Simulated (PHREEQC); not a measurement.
A solution holds 2.5 mmol/kgw HF, 4.6 mmol/kgw (CH3)4NF and 2.9 mmol/kgw HCl, at 25 °C. Closed to the air; pH follows from the charge balance.

Equilibrium calculation in PHREEQC: ion-association model, wateq4f.dat.

Each row changes one thing in this solution. No solid was allowed to form.

| case | pH | ionic strength (mol/kgw) | HF (mol/kgw) | F- (mol/kgw) | HF2- (mol/kgw) | H2F2 (mol/kgw) |
|---|---|---|---|---|---|---|
| as made | 2.97 | 0.00575 | 0.00412 | 0.00280 | 4.44e-5 | 4.43e-5 |
| 0.00049 mol/kgw Na2HAsO4 added | 3.06 | 0.00652 | 0.00378 | 0.00315 | 4.58e-5 | 3.73e-5 |
| HCl from 0.0029 to 0.00029 mol/kgw | 3.44 | 0.00499 | 0.00233 | 0.00466 | 4.17e-5 | 1.42e-5 |
| HCl replaced by ZnCl2 at the same molality | 3.49 | 0.0134 | 0.00208 | 0.00480 | 3.84e-5 | 1.13e-5 |
| diluted 100-fold with water | 4.31 | 9.52e-5 | 4.78e-6 | 6.62e-5 | 1.21e-9 | 5.95e-11 |
| 0.0082 mol/kgw Fe2(SO4)3 added | 2.50 | 0.0486 | 5.59e-5 | 1.45e-5 | 3.14e-9 | 8.23e-9 |

Complexes and solids missing from the database can't appear. Some of these states are supersaturated (in Hematite (slow to form), Goethite (slow to form), for instance). (CH3)4N+ isn't in the database: it is added as a free cation with an ion size of 4 Å.
